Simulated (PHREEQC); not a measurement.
Solution (25 °C): 0.0028 mol CaSO4, 0.00033 mol Na2HPO4 and 1.4e-05 mol H4SiO4 per kg of water. Closed to the air; pH follows from the charge balance.

The numbers come from PHREEQC with the ion-association model, phreeqc.dat.

Question: Give the saturation index SI = log(IAP/K) of Quartz (SiO2), Hydroxyapatite (Ca5(PO4)3OH), Gypsum (CaSO4:2H2O), before anything precipitates. Which could form?

Answer: Quartz -0.88; Hydroxyapatite +9.38; Gypsum -1.04. Supersaturated: Hydroxyapatite. (pH 7.96.)
